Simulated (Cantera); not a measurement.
A freely propagating, adiabatic, planar premixed flame of CH₄ : H₂ : O₂ : N₂ = 1 : 0.25 : 1.52 : 5.71 (molar parts), equivalence ratio 1.4, unburnt at 625 K and 0.770 atm; mixture-averaged transport, grid criteria slope 0.08 and curve 0.16, no radiation.

Computed with Cantera and GRI-Mech 3.0 (53 species, 325 reactions). Burning velocities carry a grid error of a few per cent, more on coarse grids.

What does this change do: N2 5.71 to 7.4 parts?


```tsv
quantity	before	after
laminar burning velocity	112 cm/s	61.4 cm/s
thermal thickness	0.485 mm	0.751 mm
peak x(CH₂O)	0.00112	0.000813
peak x(H₂O₂)	8.78e-6	8.30e-6
```

What does this change do: inlet temperature 625 to 425 K?


```csv
quantity,before,after
laminar burning velocity,112 cm/s,45.5 cm/s
thermal thickness,0.485 mm,0.681 mm
peak x(CH₂O),0.00112,0.000965
peak x(H₂O₂),8.78e-6,1.35e-5
```
